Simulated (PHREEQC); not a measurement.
PHREEQC input (ion-association model, phreeqc.dat):

```
SOLUTION 1
  temp 25
  units mol/kgw
  pH 7 charge
  F 0.694
  N(-3) 0.024
  Si 0.081
END
```

Output (species under 1e-10 mol/kgw left out):

```
Initial solution 1.

-----------------------------Solution composition------------------------------

	Elements           Molality       Moles

	F                 6.940e-01   6.940e-01
	N(-3)             2.400e-02   2.400e-02
	Si                8.100e-02   8.100e-02

----------------------------Description of solution----------------------------

                                       pH  =   0.952      Charge balance
                                       pe  =   4.000
    Specific Conductance (µS/cm,  25°C)  = 39641
                        Density (g/cm³)  =   1.00661
                               Volume (L)  =   1.00957
                        Activity of water  =   0.992
                 Ionic strength (mol/kgw)  =   2.463e-01
                       Mass of water (kg)  =   1.000e+00
                 Total alkalinity (eq/kg)  =  -6.700e-01
                       Temperature (°C)  =  25.00
                  Electrical balance (eq)  =   8.383e-12
 Percent error, 100*(Cat-|An|)/(Cat+|An|)  =   0.00
                               Iterations  =  15
                                  Total H  = 1.114544e+02
                                  Total O  = 5.550622e+01

----------------------------Distribution of species----------------------------

                                               Log       Log       Log    mole V
   Species          Molality    Activity  Molality  Activity     Gamma  cm³/mol

   H+              1.413e-01   1.116e-01    -0.850    -0.952    -0.103      0.00
   H2O             5.551e+01   9.923e-01     1.744    -0.003     0.000     18.07
F             6.940e-01
   HF              2.033e-01   2.151e-01    -0.692    -0.667     0.025     12.50
   SiF6-2          8.100e-02   2.242e-02    -1.092    -1.649    -0.558     44.33
   F-              1.863e-03   1.286e-03    -2.730    -2.891    -0.161     -0.88
   HF2-            1.436e-03   1.061e-03    -2.843    -2.974    -0.131     22.50
N(-3)         2.400e-02
   NH4+            2.400e-02   1.586e-02    -1.620    -1.800    -0.180     18.28
Si            8.100e-02
   SiF6-2          8.100e-02   2.242e-02    -1.092    -1.649    -0.558     44.33

------------------------------Saturation indices-------------------------------

  Phase               SI** log IAP   log K(298 K,   1 atm)

  Chalcedony       -7.13    -10.68   -3.55  SiO2
  H2(g)            -9.95    -13.05   -3.10  H2
  H2O(g)           -1.51     -0.00    1.50  H2O
  NH3(g)          -11.89    -10.09    1.80  NH3
  O2(g)           -63.38    -66.28   -2.89  O2
  Quartz           -6.70    -10.68   -3.98  SiO2
  SiO2(a)          -7.97    -10.68   -2.71  SiO2

**For a gas, SI = log10(fugacity). Fugacity = pressure * phi / 1 atm.
  For ideal gases, phi = 1.
```

No solid was allowed to form. SiF6-2 is the database's only silicon fluoride. Rows of some solids may be left out of the saturation table. The pe isn't typed and stays at its default of 4, so the indices of metals, sulfur and redox gases mean little. The printed conductance leaves out ions that have no diffusion coefficient in the database.
